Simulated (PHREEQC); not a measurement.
Consider water at 68 °C with 0.15 mol NiCl2, 0.0023 mol NaOH and 0.00027 mol MnSO4 per kg of water. It is in equilibrium with CO2 at log p = -3.4 (atm). Otherwise closed; pH follows from the charge balance.

Model: ion-association model, wateq4f.dat, run in PHREEQC.

### Question
Give the saturation index SI = log(IAP/K) of Rhodochrosite (MnCO3), Halite (NaCl), before anything precipitates. Which could form?

### Answer
Rhodochrosite -1.39; Halite -5.23. All of them are undersaturated. (pH 6.65.)

In wateq4f.dat the enthalpy of Ni(OH)2 has the wrong sign, so its saturation index can't be trusted away from 25 °C. At this temperature some constants are extrapolated from 25 °C, and those without enthalpy data are left unchanged.

A positive SI says that a solid can form, not how fast.
